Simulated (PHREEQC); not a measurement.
## Acid mine or pickling water: speciation

Synthetic water in mmol/kgw, 25 °C, pH 3.68, pe 10.4: Na 1.58; K 0.000502; Ca 4.83; Mg 0.978; Cl 1.81; S(6) 5.81; B 0.145; Zn 0.0228; Ba 0.02.

Valence states are taken as typed.

Computed with PHREEQC (ion-association model, phreeqc.dat).

Each row changes one thing in this solution. This is a speciation only: nothing precipitates in the calculation.

```
case                                               ionic strength (mol/kgw)  SO4-2 (mol/kgw)  Ca+2 (mol/kgw)  CaSO4 (mol/kgw)  Mg+2 (mol/kgw)  MgSO4 (mol/kgw)  SI of Gypsum (CaSO4:2H2O)  SI of Barite (BaSO4)
-------------------------------------------------  ------------------------  ---------------  --------------  ---------------  --------------  ---------------  -------------------------  --------------------
as made                                                              0.0198          0.00443         0.00380          0.00103        0.000719         0.000258                      -0.66                 +2.08
all concentrations times 4 at the same typed pH                      0.0678           0.0149          0.0130       (withheld)         0.00236       (withheld)                      +0.13                 +2.80
temperature from 25 to 40 °C at the same typed pH                    0.0193          0.00429         0.00376          0.00107        0.000654         0.000324                      -0.67                 +1.93
S(6) from 5.81 to 17.4 mmol/kgw                                      0.0384           0.0148         0.00292          0.00191        0.000520         0.000458                      -0.38                 +2.25
```

### Question
What belongs in the gaps?

### Answer

- all concentrations times 4 at the same typed pH, CaSO4 (mol/kgw): 0.00626
- all concentrations times 4 at the same typed pH, MgSO4 (mol/kgw): 0.00154

Some of these states are supersaturated (in Barite, Gypsum, for instance). Constants without temperature data keep their 25 °C values here.
